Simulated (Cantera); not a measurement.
Input (Python, Cantera) and output of one run.

```python
import numpy as np
import cantera as ct

gas_names = """
    C CCL CCL2 CCL3 CCL4 CH CHCL CHCL3 CH2 CH2CL2 CH3 CH3CL CH4 C2 C2CL2 C2CL4 C2CL6 C2H C2HCL
    C2H2,acetylene C2H2,vinylidene C2H3,vinyl C2H4 C2H5 C2H6 C3 C3H3,propargyl C3H4,allene C3H4,propyne
    C3H4,cyclo- C3H5,allyl C3H6,propylene C3H6,cyclo- C3H7,n-propyl C3H7,i-propyl C3H8 C4 C4H2
    C4H4,1,3-cyclo- C4H6,butadiene C4H6,2-butyne C4H6,cyclo- C4H8,1-butene C4H8,cis2-buten
    C4H8,tr2-butene C4H8,isobutene C4H8,cyclo- C4H9,n-butyl C4H9,i-butyl C4H9,s-butyl C4H9,t-butyl
    C4H10,isobutane C4H10,n-butane C5 C5H6,1,3cyclo- C5H8,cyclo- C5H10,1-pentene C5H10,cyclo-
    C5H11,pentyl C5H11,t-pentyl C5H12,n-pentane C5H12,i-pentane CH3C(CH3)2CH3 C6H2 C6H5,phenyl C6H6
    C6H10,cyclo- C6H12,1-hexene C6H12,cyclo- C6H13,n-hexyl C7H7,benzyl C7H8 C7H14,1-heptene
    C7H15,n-heptyl C7H16,n-heptane C8H8,styrene C8H10,ethylbenz C8H16,1-octene C8H17,n-octyl
    C8H18,isooctane C8H18,n-octane C9H19,n-nonyl C10H8,naphthale C10H21,n-decyl C12H9,o-bipheny
    C12H10,bipheny CL CL2 H HCL H2 Si SiC SiC2 SiC4H12 SiCL SiCL2 SiCL3 SiCL4 SiH SiHCL3 SiH2 SiH2CL2
    SiH3 SiH3CL SiH4 Si2 Si2C Si3
""".split()
cond_names = """
    C(gr) C6H6(L) C7H8(L) C8H18(L),n-octa Si(cr) Si(L) SiC(b)
""".split()


def load(file, names, dense=False):
    # The tables refer to 1 bar. Condensed volumes are neglected.
    table = {s.name: s for s in ct.Species.list_from_file(file)}
    out = []
    for n in names:
        d = dict(table[n].input_data)
        d["thermo"] = dict(d["thermo"], **{"reference-pressure": 1e5})
        if dense:
            d["equation-of-state"] = {"model": "constant-volume", "density": "1e6 g/cm^3"}
        out.append(ct.Species.from_dict(d))
    return out


gas = ct.Solution(thermo="ideal-gas", species=load("nasa_gas.yaml", gas_names))
cond = {s.name: ct.Solution(thermo="fixed-stoichiometry", species=[s], name=s.name)
        for s in load("nasa_condensed.yaml", cond_names, dense=True)}
atoms = {
    'Si(CH3)4': {'Si': 1, 'C': 4, 'H': 12},
    'HCl': {'H': 1, 'CL': 1},
    'H2': {'H': 2},
}
top_T = {'C(gr)': 4500, 'SiC(b)': 3050}  # K; cautious upper limits of use, not melting points


def equilibrate(T, P, feed):
    n = {}
    for name, mol in feed.items():
        for a, k in atoms[name].items():
            n[a] = n.get(a, 0.0) + k * mol
    gas.TPX = T, P, n
    mass = sum(n.values()) * gas.mean_molecular_weight
    gas.equilibrate("TP")
    valid = [c for c in cond.values() if c.min_temp <= T <= top_T.get(c.name, c.max_temp)]
    mix = ct.Mixture([(gas, mass / gas.mean_molecular_weight)] + [(c, 0.0) for c in valid])
    mix.T, mix.P = T, P
    mix.equilibrate("TP", solver="vcs", rtol=1e-11, max_steps=5000)
    return mix


results = []
feed = {'Si(CH3)4': 1, 'HCl': 2.1, 'H2': 1200}  # mol
T = 2648  # K
P = 1500  # Pa
mix = equilibrate(T, P, feed)
results.append((T, P, feed, dict(zip(mix.species_names, mix.species_moles))))
x = sorted(zip(gas.X, gas.species_names), reverse=True)
print(f"T = {T:g} K  P = {P:g} Pa  gas = {mix.phase_moles(0):.4g} mol")
print("   x: " + "  ".join(f"{s} {v:.3e}" for v, s in x if v > 0.001))
print("   condensed (mol): " + ("  ".join(f"{mix.phase(i).name} {mix.phase_moles(i):.4g}"
      for i in range(1, mix.n_phases) if mix.phase_moles(i) > 1e-12) or "none"))
```

Output:

```
T = 2648 K  P = 1500 Pa  gas = 1434 mol
   x: H2 6.827e-01  H 3.137e-01  C2H2,acetylene 1.279e-03  HCL 1.108e-03
   condensed (mol): none
```

These are equilibrium values from Cantera (NASA tables, ideal gas, pure condensed phases), not measurements of a reactor.
